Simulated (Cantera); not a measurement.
Source: NASA polynomial tables (part measured, part estimated), evaluated in Cantera. Values are per mole of reaction as written; species without (g) are pure solids or liquids, kept so even where they would boil at 1 bar.

Problem. Between 1275 and 1500 K, where is each reaction favourable under standard conditions?
- 3 O₂(g) + 2 Cr₂N = 2 Cr₂O₃ + 2 N(g)
- 2 CrN + 2 CrO₃(g) = 3 O₂(g) + 2 Cr₂N
- 4 Cr₂N + O₂(g) = 2 N₂O(g) + 8 Cr

Solution. 
- 3 O₂(g) + 2 Cr₂N = 2 Cr₂O₃ + 2 N(g): ΔG° is -745 kJ at 1275 K and -690 kJ at 1500 K; it stays negative (K > 1). ΔH° is -1056 kJ and ΔS° -244 J/K at 1500 K.
- 2 CrN + 2 CrO₃(g) = 3 O₂(g) + 2 Cr₂N: ΔG° is 383 kJ at 1275 K and 346 kJ at 1500 K; it stays positive (K < 1). ΔH° is 594 kJ and ΔS° 165 J/K at 1500 K.
- 4 Cr₂N + O₂(g) = 2 N₂O(g) + 8 Cr: ΔG° is 485 kJ at 1275 K and 459 kJ at 1500 K; it stays positive (K < 1). ΔH° is 632 kJ and ΔS° 116 J/K at 1500 K.
